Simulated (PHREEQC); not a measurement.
Predominance of Ca at 25 °C: total Ca 1e-06 mol/kgw, in an inert sodium salt; pH is set by adding NaOH or an inert acid, and the ionic strength runs from 0.0010 to 0.62 mol/kgw over the map. No CO2 enters from the air. The second axis is log10 of total P in mol/kgw; Ca is present as Ca, under 0.21 atm of O2. The run lets Portlandite, Hydroxyapatite precipitate or redissolve, and no other solid.  Each point names the form that holds most of the Ca.

Equilibrium calculation in PHREEQC: ion-association model, wateq4f.dat.

```
log total P | pH from 1 to 13 in steps of 1
  -1.2 | A  A  A  A  A  A  C  C  B  B  B  B  B
 -1.62 | A  A  A  A  A  A  C  C  B  B  B  B  B
 -2.03 | A  A  A  A  A  A  A  C  B  B  B  B  B
 -2.45 | A  A  A  A  A  A  A  A  B  B  B  B  B
 -2.87 | A  A  A  A  A  A  A  A  A  B  B  B  B
 -3.28 | A  A  A  A  A  A  A  A  A  B  B  B  B
  -3.7 | A  A  A  A  A  A  A  A  A  B  B  B  B
 -4.12 | A  A  A  A  A  A  A  A  A  A  B  B  B
 -4.53 | A  A  A  A  A  A  A  A  A  A  B  B  B
 -4.95 | A  A  A  A  A  A  A  A  A  A  A  B  B
 -5.37 | A  A  A  A  A  A  A  A  A  A  A  D  A
 -5.78 | A  A  A  A  A  A  A  A  A  A  A  A  A
  -6.2 | A  A  A  A  A  A  A  A  A  A  A  A  A
```

Key: A = Ca+2, B = CaPO4-, C = CaHPO4 (aq), D = Hydroxyapatite (solid).

Phases and species missing from the database can't appear, and slow reactions may keep a real system off this map. H3PO4, which wateq4f.dat lacks, is added to it with the constant of phreeqc.dat.
